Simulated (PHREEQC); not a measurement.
Part of a PHREEQC output (ion-association model, phreeqc.dat) (species under 1e-09 mol/kgw left out):

```
Initial solution 1.

-----------------------------Solution composition------------------------------

	Elements           Molality       Moles

	Al                2.400e-03   2.400e-03
	Ca                2.300e-02   2.300e-02
	Cl                4.600e-02   4.600e-02
	S(6)              1.960e-02   1.960e-02

----------------------------Description of solution----------------------------

                                       pH  =   1.690      Charge balance
                                       pe  =   4.000
    Specific Conductance (µS/cm,  25°C)  = 12877
                        Density (g/cm³)  =   1.00067
                               Volume (L)  =   1.00386
                        Activity of water  =   0.998
                 Ionic strength (mol/kgw)  =   9.516e-02
                       Mass of water (kg)  =   1.000e+00
                 Total alkalinity (eq/kg)  =  -3.200e-02
                       Temperature (°C)  =  25.00
                  Electrical balance (eq)  =   1.847e-15
 Percent error, 100*(Cat-|An|)/(Cat+|An|)  =   0.00
                               Iterations  =  13
                                  Total H  = 1.110444e+02
                                  Total O  = 5.558462e+01

----------------------------Distribution of species----------------------------

                                               Log       Log       Log    mole V
   Species          Molality    Activity  Molality  Activity     Gamma  cm³/mol

   H+              2.465e-02   2.040e-02    -1.608    -1.690    -0.082      0.00
   H2O             5.551e+01   9.981e-01     1.744    -0.001     0.000     18.07
Al            2.400e-03
   AlSO4+          1.502e-03   1.171e-03    -2.823    -2.931    -0.108     (0)
   Al+3            7.656e-04   1.391e-04    -3.116    -3.857    -0.741    -41.13
   Al(SO4)2-       1.264e-04   9.860e-05    -3.898    -4.006    -0.108     (0)
   AlHSO4+2        5.607e-06   2.118e-06    -5.251    -5.674    -0.423     (0)
   AlOH+2          1.725e-07   6.763e-08    -6.763    -7.170    -0.407    -27.12
Ca            2.300e-02
   Ca+2            1.892e-02   7.498e-03    -1.723    -2.125    -0.402    -17.45
   CaSO4           3.472e-03   3.549e-03    -2.459    -2.450     0.010      7.50
   CaHSO4+         6.070e-04   4.759e-04    -3.217    -3.322    -0.106     (0)
Cl            4.600e-02
   Cl-             4.600e-02   3.543e-02    -1.337    -1.451    -0.113     18.33
S(6)          1.960e-02
   SO4-2           7.026e-03   2.662e-03    -2.153    -2.575    -0.422     15.56
   HSO4-           6.734e-03   5.279e-03    -2.172    -2.277    -0.106     40.53
   CaSO4           3.472e-03   3.549e-03    -2.459    -2.450     0.010      7.50
   AlSO4+          1.502e-03   1.171e-03    -2.823    -2.931    -0.108     (0)
   CaHSO4+         6.070e-04   4.759e-04    -3.217    -3.322    -0.106     (0)
   Al(SO4)2-       1.264e-04   9.860e-05    -3.898    -4.006    -0.108     (0)
   AlHSO4+2        5.607e-06   2.118e-06    -5.251    -5.674    -0.423     (0)

------------------------------Saturation indices-------------------------------

  Phase               SI** log IAP   log K(298 K,   1 atm)

  Al(OH)3(a)       -9.59      1.21   10.80  Al(OH)3
  Gibbsite         -6.90      1.21    8.11  Al(OH)3
  Gypsum           -0.12     -4.70   -4.58  CaSO4:2H2O
  H2(g)           -11.43    -14.53   -3.10  H2
  H2O(g)           -1.50     -0.00    1.50  H2O
  O2(g)           -60.43    -63.32   -2.89  O2

**For a gas, SI = log10(fugacity). Fugacity = pressure * phi / 1 atm.
  For ideal gases, phi = 1.
```

### Question
What share of the Ca does its main species hold, and what mean charge does dissolved Ca carry?

### Answer
Ca+2 holds 82 % of the Ca; over all its species the charge per Ca is 1.67.

Precipitation was switched off in this run. Rows of some solids may be left out of the saturation table. The pe isn't typed and stays at its default of 4, so the indices of metals, sulfur and redox gases mean little.
